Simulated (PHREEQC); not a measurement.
PHREEQC input (ion-association model, wateq4f.dat):

```
SOLUTION_SPECIES
  PO4-3 + 3H+ = H3PO4  # constants of phreeqc.dat
    -log_k 21.721
    -delta_h -10.1 kJ
SOLUTION 1
  temp 25
  units mol/kgw
  pH 7 charge
  C(4) 0.0076
  Na 0.0746
  P 0.66
  K 1.32
  Cl 0.067
END
```

Output (species under 1e-08 mol/kgw left out):

```
Initial solution 1.

-----------------------------Solution composition------------------------------

	Elements           Molality       Moles

	C(4)              7.600e-03   7.600e-03
	Cl                6.700e-02   6.700e-02
	K                 1.320e+00   1.320e+00
	Na                7.460e-02   7.460e-02
	P                 6.600e-01   6.600e-01

----------------------------Description of solution----------------------------

                                       pH  =   8.821      Charge balance
                                       pe  =   4.000
                        Activity of water  =   0.966
                 Ionic strength (mol/kgw)  =   1.741e+00
                       Mass of water (kg)  =   1.000e+00
                 Total alkalinity (eq/kg)  =   6.676e-01
                       Total CO2 (mol/kg)  =   7.600e-03
                       Temperature (°C)  =  25.00
                  Electrical balance (eq)  =   1.612e-13
 Percent error, 100*(Cat-|An|)/(Cat+|An|)  =   0.00
                               Iterations  =  10
                                  Total H  = 1.116800e+02
                                  Total O  = 5.816902e+01

----------------------------Distribution of species----------------------------

                                               Log       Log       Log    mole V
   Species          Molality    Activity  Molality  Activity     Gamma  cm³/mol

   OH-             1.187e-05   6.413e-06    -4.926    -5.193    -0.267     (0)
   H2O             5.551e+01   9.665e-01     1.744    -0.015     0.000     18.07
C(4)          7.600e-03
   HCO3-           6.516e-03   4.098e-03    -2.186    -2.387    -0.201     (0)
   CO3-2           8.145e-04   1.274e-04    -3.089    -3.895    -0.806     (0)
   NaCO3-          1.841e-04   1.158e-04    -3.735    -3.936    -0.201     (0)
   NaHCO3          7.533e-05   1.125e-04    -4.123    -3.949     0.174     (0)
   CO2             9.633e-06   1.438e-05    -5.016    -4.842     0.174     (0)
Cl            6.700e-02
   Cl-             6.700e-02   3.844e-02    -1.174    -1.415    -0.241     (0)
K             1.320e+00
   K+              1.173e+00   6.731e-01     0.069    -0.172    -0.241     (0)
   KHPO4-          1.469e-01   9.236e-02    -0.833    -1.035    -0.201     (0)
Na            7.460e-02
   Na+             6.369e-02   4.881e-02    -1.196    -1.312    -0.116     (0)
   NaHPO4-         1.065e-02   6.696e-03    -1.973    -2.174    -0.201     (0)
   NaCO3-          1.841e-04   1.158e-04    -3.735    -3.936    -0.201     (0)
   NaHCO3          7.533e-05   1.125e-04    -4.123    -3.949     0.174     (0)
P             6.600e-01
   HPO4-2          4.981e-01   7.037e-02    -0.303    -1.153    -0.850     (0)
   KHPO4-          1.469e-01   9.236e-02    -0.833    -1.035    -0.201     (0)
   NaHPO4-         1.065e-02   6.696e-03    -1.973    -2.174    -0.201     (0)
   H2PO4-          2.719e-03   1.710e-03    -2.566    -2.767    -0.201     (0)
   PO4-3           1.718e-03   2.103e-05    -2.765    -4.677    -1.912     (0)

------------------------------Saturation indices-------------------------------

  Phase               SI** log IAP   log K(298 K,   1 atm)

  CO2(g)           -3.37     -4.84   -1.47  CO2
  H2(g)           -25.64    -28.79   -3.15  H2
  H2O(g)           -1.52     -0.01    1.51  H2O
  Halite           -4.31     -2.73    1.58  NaCl
  Nahcolite        -3.15     -3.70   -0.55  NaHCO3
  Natron           -5.35     -6.67   -1.31  Na2CO3:10H2O
  O2(g)           -31.93    -34.82   -2.89  O2
  Thermonatrite    -6.66     -6.53    0.12  Na2CO3:H2O
  Trona            -9.45    -10.25   -0.80  NaHCO3:Na2CO3:2H2O

**For a gas, SI = log10(fugacity). Fugacity = pressure * phi / 1 atm.
  For ideal gases, phi = 1.
```

Precipitation was switched off in this run. Caution: at this ionic strength the ion-association model is outside its range; a Pitzer model would be the better tool where its parameters exist. Complexes and solids missing from the database can't appear. H3PO4, which wateq4f.dat lacks, is added to it with the constant of phreeqc.dat. Rows of some solids may be left out of the saturation table. The pe isn't typed and stays at its default of 4, so the indices of metals, sulfur and redox gases mean little.
